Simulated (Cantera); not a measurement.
# Stirred combustor or abatement burner

A perfectly stirred reactor is fed with 2.99 % C2H4, 20.4 % O2, 76.6 % N2, at 3750 Torr; it is adiabatic with a 598 K inlet, and is followed from long to short residence time, starting on the burning branch (τ in s: 0.43, 0.2, 0.096, 0.045, 0.021, 0.01, 0.0047, 0.0022, 0.0011, 0.0005, 0.00024, 0.00011, 5.2e-05).

Detailed kinetics in Cantera: GRI-Mech 3.0 (53 species, 325 reactions). GRI-Mech 3.0 was tuned for natural gas; its chemistry of ethylene as a main component is partial and can be far from experiment.

| τ (s) | T (K) | x C2H4 | x O2 | x NO | x OH | x H2O | x CH2CO | x CO |
|---|---|---|---|---|---|---|---|---|
| 0.43 | 1715 | 1.40e-6 | 0.114 | 1.55e-5 | 0.000235 | 0.0597 | 7.84e-7 | 4.98e-5 |
| 0.20 | 1714 | 2.50e-6 | 0.114 | 1.18e-5 | 0.000276 | 0.0597 | 1.45e-6 | 8.62e-5 |
| 0.096 | 1713 | 4.19e-6 | 0.114 | 1.02e-5 | 0.000332 | 0.0596 | 2.53e-6 | 0.000145 |
| 0.045 | 1712 | 6.91e-6 | 0.114 | 9.62e-6 | 0.000408 | 0.0596 | 4.37e-6 | 0.000246 |
| 0.021 | 1710 | 1.12e-5 | 0.114 | 9.45e-6 | 0.000507 | 0.0595 | 7.40e-6 | 0.000416 |
| 0.010 | 1706 | 1.76e-5 | 0.114 | 9.22e-6 | 0.000628 | 0.0594 | 1.22e-5 | 0.000693 |
| 0.0047 | 1701 | 2.77e-5 | 0.115 | 8.51e-6 | 0.000776 | 0.0593 | 1.99e-5 | 0.00116 |
| 0.0022 | 1692 | 4.35e-5 | 0.115 | 7.19e-6 | 0.000949 | 0.0590 | 3.23e-5 | 0.00196 |
| 0.0011 | 1680 | 6.61e-5 | 0.116 | 5.66e-6 | 0.00112 | 0.0588 | 5.01e-5 | 0.00317 |
| 0.00050 | 1656 | 0.000110 | 0.117 | 3.91e-6 | 0.00130 | 0.0583 | 8.27e-5 | 0.00552 |
| 0.00024 | 1619 | 0.000191 | 0.119 | 2.45e-6 | 0.00139 | 0.0577 | 0.000137 | 0.00941 |
| 0.00011 | 1533 | 0.000489 | 0.124 | 8.67e-7 | 0.00115 | 0.0563 | 0.000294 | 0.0182 |
| 5.2e-5 | 598 | 0.0299 | 0.204 | <1e-12 | <1e-12 | <1e-12 | <1e-12 | <1e-12 |
x: mole fraction; the columns are a selection and need not sum to one.
